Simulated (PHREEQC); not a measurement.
PHREEQC input (ion-association model, phreeqc.dat):

```
SOLUTION 1
  temp 25
  units mol/kgw
  pH 7 charge
  N(-3) 0.026
  Si 0.00049
  C(4) 0.016
END
```

Output:

```
Initial solution 1.

-----------------------------Solution composition------------------------------

	Elements           Molality       Moles

	C(4)              1.600e-02   1.600e-02
	N(-3)             2.600e-02   2.600e-02
	Si                4.900e-04   4.900e-04

----------------------------Description of solution----------------------------

                                       pH  =   9.022      Charge balance
                                       pe  =   4.000
    Specific Conductance (µS/cm,  25°C)  = 1895
                        Density (g/cm³)  =   0.99761
                               Volume (L)  =   1.00388
                        Activity of water  =   0.999
                 Ionic strength (mol/kgw)  =   1.821e-02
                       Mass of water (kg)  =   1.000e+00
                 Total alkalinity (eq/kg)  =   2.600e-02
                       Total CO2 (mol/kg)  =   1.600e-02
                       Temperature (°C)  =  25.00
                  Electrical balance (eq)  =   9.246e-15
 Percent error, 100*(Cat-|An|)/(Cat+|An|)  =   0.00
                               Iterations  =   5
                                  Total H  = 1.111244e+02
                                  Total O  = 5.555616e+01

----------------------------Distribution of species----------------------------

                                               Log       Log       Log    mole V
   Species          Molality    Activity  Molality  Activity     Gamma  cm³/mol

   OH-             1.220e-05   1.063e-05    -4.914    -4.973    -0.060     -3.99
   H+              1.065e-09   9.512e-10    -8.973    -9.022    -0.049      0.00
   H2O             5.551e+01   9.993e-01     1.744    -0.000     0.000     18.07
C(4)          1.600e-02
   HCO3-           1.489e-02   1.311e-02    -1.827    -1.883    -0.056     24.82
   CO3-2           1.078e-03   6.462e-04    -2.968    -3.190    -0.222     -4.87
   CO2             2.793e-05   2.805e-05    -4.554    -4.552     0.002     34.43
   (CO2)2          1.438e-11   1.444e-11   -10.842   -10.840     0.002     68.87
H(0)          1.276e-29
   H2              6.379e-30   6.406e-30   -29.195   -29.193     0.002     28.61
N(-3)         2.600e-02
   NH4+            1.714e-02   1.486e-02    -1.766    -1.828    -0.062     18.05
   NH3             8.864e-03   8.901e-03    -2.052    -2.051     0.002     24.42
O(0)          2.021e-34
   O2              1.010e-34   1.015e-34   -33.996   -33.994     0.002     30.40
Si            4.900e-04
   H4SiO4          4.159e-04   4.177e-04    -3.381    -3.379     0.002     52.08
   H3SiO4-         7.407e-05   6.474e-05    -4.130    -4.189    -0.058     28.07
   H2SiO4-2        7.722e-09   4.630e-09    -8.112    -8.334    -0.222     (0)

------------------------------Saturation indices-------------------------------

  Phase               SI** log IAP   log K(298 K,   1 atm)

  Chalcedony        0.17     -3.38   -3.55  SiO2
  CO2(g)           -3.08     -4.55   -1.47  CO2
  H2(g)           -26.09    -29.19   -3.10  H2
  H2O(g)           -1.50     -0.00    1.50  H2O
  NH3(g)           -3.85     -2.05    1.80  NH3
  O2(g)           -31.10    -33.99   -2.89  O2
  Quartz            0.60     -3.38   -3.98  SiO2
  SiO2(a)          -0.67     -3.38   -2.71  SiO2

**For a gas, SI = log10(fugacity). Fugacity = pressure * phi / 1 atm.
  For ideal gases, phi = 1.
```

No solid was allowed to form. Examples of supersaturated solids here: Quartz (slow to form), Chalcedony (slow to form). Others may be too. Carbamate, which ammonia and carbonate form, is missing from the database. Rows of some solids may be left out of the saturation table. The pe isn't typed and stays at its default of 4, so the indices of metals, sulfur and redox gases mean little.
